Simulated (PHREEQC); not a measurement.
Dissolve 11 mmol/kgw Na2B4O7 at 20 °C. It is in equilibrium with CO2 at log p = -1 (atm). Otherwise closed; pH follows from the charge balance.

Model: Pitzer model, pitzer.dat, run in PHREEQC.

```
quantity                       before    after
---------------------------  --------  -------
pH                               7.09     6.11
B(OH)4- (mol/kgw)            0.000366  3.43e-6
B3O3(OH)4- (mol/kgw)          3.76e-5  3.43e-9
CO3-2 (mol/kgw)               2.10e-5  1.40e-7
SI of Boric_acid,s (B(OH)3)     -1.33    -2.33
```

Q: Which change was made?
(A) Na2B4O7 from 0.011 to 0.0121 mol/kgw
(B) Na2B4O7 from 0.011 to 0.0055 mol/kgw
(C) diluted 5-fold with water
(D) Na2B4O7 replaced by H3BO3 at the same molality
(E) Na2B4O7 from 0.011 to 0.0011 mol/kgw

A: E, Na2B4O7 from 0.011 to 0.0011 mol/kgw

No solid was allowed to form.
